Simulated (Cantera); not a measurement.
Charge: 1 mol acetone, 0.52 mol O₂, equilibrated at 2098 K and 0.100 bar.

Cantera equilibrium calculation (NASA polynomials, part measured and part estimated; ideal gas, pure solids and liquids). Candidate condensed phases: C, C₆H₆, C₇H₈, C₈H₁₈, H₂O; 110 gas species. The feed counts by its element totals alone. Kinetics and transport are ignored.

Base state: H₂ 0.588, CO 0.403, H 0.00746, C₂H₂ (acetylene) 0.000840, CH₄ 1.15e-5 (mole fractions); condensed: C(graphite).

Q: What changes in the equilibrium state with this change: pressure from 0.100 bar to 0.00133 bar?

A: 
| species | before | after |
|---|---|---|
| H₂ | 0.588 | 0.545 |
| CO | 0.403 | 0.392 |
| H | 0.00746 | 0.0622 |
| CH₄ | 1.15e-5 | 1.31e-7 |
| C₂H₂ (acetylene) | 0.000840 | 0.000778 |
| C(graphite), mol | 0.951 | 0.952 |
